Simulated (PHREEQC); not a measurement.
0.73 mol of Quartz (SiO2) reacts with 1 kg of water at 10 °C by the database's rate law, with 96 m² per mol, salt factor 1. O2 is buffered at 0.21 atm. CO2 is held at log p = -2.5 (atm). Nothing may precipitate in this run.

Base run: PHREEQC, ion-association model, phreeqc.dat. Each further column changes one thing. The table gives dissolved Si (mol/kgw).

```
time (s)     base  surface area ten times larger  temperature from 10 to 25 °C
--------  -------  -----------------------------  ----------------------------
1.88e7    3.78e-6                        2.89e-5                       2.36e-5
3.75e7    7.32e-6                        4.41e-5                       4.18e-5
5.62e7    1.06e-5                        5.22e-5                       5.60e-5
7.50e7    1.38e-5                        5.65e-5                       6.70e-5
1.12e8    1.94e-5                        5.99e-5                       8.20e-5
1.31e8    2.20e-5                        6.05e-5                       8.71e-5
1.50e8    2.44e-5                        6.09e-5                       9.10e-5
1.69e8    2.67e-5                        6.10e-5                       9.41e-5
1.88e8    2.88e-5                        6.11e-5                       9.65e-5
2.06e8    3.08e-5                        6.12e-5                       9.83e-5
2.44e8    3.45e-5                        6.12e-5                      0.000101
2.62e8    3.61e-5                        6.12e-5                      0.000102
2.81e8    3.77e-5                        6.12e-5                      0.000102
3.00e8    3.91e-5                        6.12e-5                      0.000103
```

Constants without temperature data keep their 25 °C values here.
